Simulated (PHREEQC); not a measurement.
Predominance of Mn at 40 °C: total Mn 1e-06 mol/kgw, Cl 0.017, in an inert sodium salt; pH is set by adding NaOH or an inert acid, and the ionic strength runs from 0.061 to 0.49 mol/kgw over the map. No CO2 enters from the air. The second axis is log10 of total C(4) in mol/kgw; Mn is present as Mn(2), closed to oxygen. The run lets Rhodochrosite, Pyrochroite precipitate or redissolve, and no other solid.  Each point names the form that holds most of the Mn.

Model: ion-association model, wateq4f.dat, run in PHREEQC.

```
log total C(4) | pH from 1 to 9 in steps of 0.5
    -1 | 11111111113332224
  -1.5 | 11111111111112222
    -2 | 11111111111111222
  -2.5 | 11111111111111122
    -3 | 11111111111111112
  -3.5 | 11111111111111111
    -4 | 11111111111111111
  -4.5 | 11111111111111111
    -5 | 11111111111111111
  -5.5 | 11111111111111111
    -6 | 11111111111111111
  -6.5 | 11111111111111111
    -7 | 11111111111111111
```

Key: 1 = Mn+2, 2 = MnCO3 (aq), 3 = MnHCO3+, 4 = Rhodochrosite (solid).

Phases and species missing from the database can't appear, and slow reactions may keep a real system off this map. Constants without temperature data keep their 25 °C values here.
